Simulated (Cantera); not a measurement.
Cantera run:

```python
import numpy as np
import cantera as ct

gas_names = """
    C CCL CCL2 CCL3 CCL4 CH CHCL CHCL3 CH2 CH2CL2 CH3 CH3CL CH4 C2 C2CL2 C2CL4 C2CL6 C2H C2HCL
    C2H2,acetylene C2H2,vinylidene C2H3,vinyl C2H4 C2H5 C2H6 C3 C3H3,propargyl C3H4,allene C3H4,propyne
    C3H4,cyclo- C3H5,allyl C3H6,propylene C3H6,cyclo- C3H7,n-propyl C3H7,i-propyl C3H8 C4 C4H2
    C4H4,1,3-cyclo- C4H6,butadiene C4H6,2-butyne C4H6,cyclo- C4H8,1-butene C4H8,cis2-buten
    C4H8,tr2-butene C4H8,isobutene C4H8,cyclo- C4H9,n-butyl C4H9,i-butyl C4H9,s-butyl C4H9,t-butyl
    C4H10,isobutane C4H10,n-butane C5 C5H6,1,3cyclo- C5H8,cyclo- C5H10,1-pentene C5H10,cyclo-
    C5H11,pentyl C5H11,t-pentyl C5H12,n-pentane C5H12,i-pentane CH3C(CH3)2CH3 C6H2 C6H5,phenyl C6H6
    C6H10,cyclo- C6H12,1-hexene C6H12,cyclo- C6H13,n-hexyl C7H7,benzyl C7H8 C7H14,1-heptene
    C7H15,n-heptyl C7H16,n-heptane C8H8,styrene C8H10,ethylbenz C8H16,1-octene C8H17,n-octyl
    C8H18,isooctane C8H18,n-octane C9H19,n-nonyl C10H8,naphthale C10H21,n-decyl C12H9,o-bipheny
    C12H10,bipheny CL CL2 H HCL H2 Si SiC SiC2 SiC4H12 SiCL SiCL2 SiCL3 SiCL4 SiH SiHCL3 SiH2 SiH2CL2
    SiH3 SiH3CL SiH4 Si2 Si2C Si3
""".split()
cond_names = """
    C(gr) C6H6(L) C7H8(L) C8H18(L),n-octa Si(cr) Si(L) SiC(b)
""".split()


def load(file, names, dense=False):
    # The tables refer to 1 bar. Condensed volumes are neglected.
    table = {s.name: s for s in ct.Species.list_from_file(file)}
    out = []
    for n in names:
        d = dict(table[n].input_data)
        d["thermo"] = dict(d["thermo"], **{"reference-pressure": 1e5})
        if dense:
            d["equation-of-state"] = {"model": "constant-volume", "density": "1e6 g/cm^3"}
        out.append(ct.Species.from_dict(d))
    return out


gas = ct.Solution(thermo="ideal-gas", species=load("nasa_gas.yaml", gas_names))
cond = {s.name: ct.Solution(thermo="fixed-stoichiometry", species=[s], name=s.name)
        for s in load("nasa_condensed.yaml", cond_names, dense=True)}
atoms = {
    'CH3SiCl3': {'C': 1, 'H': 3, 'Si': 1, 'CL': 3},
    'C2H4': {'C': 2, 'H': 4},
    'H2': {'H': 2},
}
top_T = {'C(gr)': 4500, 'SiC(b)': 3050}  # K; cautious upper limits of use, not melting points


def equilibrate(T, P, feed):
    n = {}
    for name, mol in feed.items():
        for a, k in atoms[name].items():
            n[a] = n.get(a, 0.0) + k * mol
    gas.TPX = T, P, n
    mass = sum(n.values()) * gas.mean_molecular_weight
    gas.equilibrate("TP")
    valid = [c for c in cond.values() if c.min_temp <= T <= top_T.get(c.name, c.max_temp)]
    mix = ct.Mixture([(gas, mass / gas.mean_molecular_weight)] + [(c, 0.0) for c in valid])
    mix.T, mix.P = T, P
    mix.equilibrate("TP", solver="vcs", rtol=1e-11, max_steps=5000)
    return mix


results = []
feed = {'CH3SiCl3': 1, 'C2H4': 0.4, 'H2': 300}  # mol
P = 93000  # Pa
for T in [1198, 1298, 1398, 1498, 1598, 1698, 1798, 1898, 1998, 2098, 2198, 2298, 2398]:
    mix = equilibrate(T, P, feed)
    results.append((T, P, feed, dict(zip(mix.species_names, mix.species_moles))))

top = {s: max(r[3][s] / sum(r[3][g] for g in gas_names) for r in results) for s in gas_names}
cols = sorted((s for s in top if top[s] > 0.0001), key=lambda s: -top[s])[:7]
seen = [c for c in cond_names if any(r[3].get(c, 0) > 1e-12 for r in results)]
print("log10 of partial pressures in bar; condensed amounts in mol")
print(f"{'T/K':>10s}" + "".join(f"{s[:9]:>10s}" for s in cols + seen))
for T, P, feed, n in results:
    ng = sum(n[g] for g in gas_names)
    print(f"{T:10.4g}" + "".join(f"{np.log10(max(n[s] / ng * P / 1e5, 1e-99)):10.3f}" for s in cols)
          + "".join(f"{n.get(c, 0):10.4g}" for c in seen))
```

It prints:

```
log10 of partial pressures in bar; condensed amounts in mol
       T/K        H2         H       HCL       CH4 C2H2,acet        Si       SiH     C(gr)    SiC(b)
      1198    -0.037    -6.740    -2.037    -2.608    -8.521   -13.929   -12.766         0    0.9971
      1298    -0.037    -5.988    -2.036    -2.609    -7.164   -12.488   -11.582         0    0.9989
      1398    -0.037    -5.343    -2.036    -2.610    -6.001   -11.255   -10.571         0    0.9992
      1498    -0.037    -4.783    -2.036    -2.660    -5.092   -10.139    -9.648   0.08023    0.9992
      1598    -0.037    -4.292    -2.037    -2.856    -4.606    -9.010    -8.687    0.3289    0.9989
      1698    -0.036    -3.858    -2.037    -3.030    -4.179    -8.016    -7.842    0.4509    0.9983
      1798    -0.036    -3.472    -2.038    -3.184    -3.800    -7.133    -7.092    0.4811    0.9975
      1898    -0.037    -3.125    -2.038    -3.321    -3.461    -6.344    -6.422    0.4168     0.996
      1998    -0.037    -2.813    -2.039    -3.444    -3.157    -5.636    -5.821    0.2273    0.9928
      2098    -0.038    -2.531    -2.040    -3.592    -2.956    -4.959    -5.241         0    0.9834
      2198    -0.039    -2.274    -2.043    -3.799    -2.920    -4.271    -4.643         0    0.9483
      2298    -0.041    -2.039    -2.047    -3.975    -2.860    -3.659    -4.113         0    0.8354
      2398    -0.044    -1.825    -2.053    -4.106    -2.741    -3.130    -3.660         0    0.5113
```

Cantera equilibrium calculation (NASA polynomials, part measured and part estimated; ideal gas, pure solids and liquids). The feed counts by its element totals alone. The tables' values for SiCl are old estimates; treat these amounts as uncertain. Gases not in the tables: Si2H6 and higher silanes.
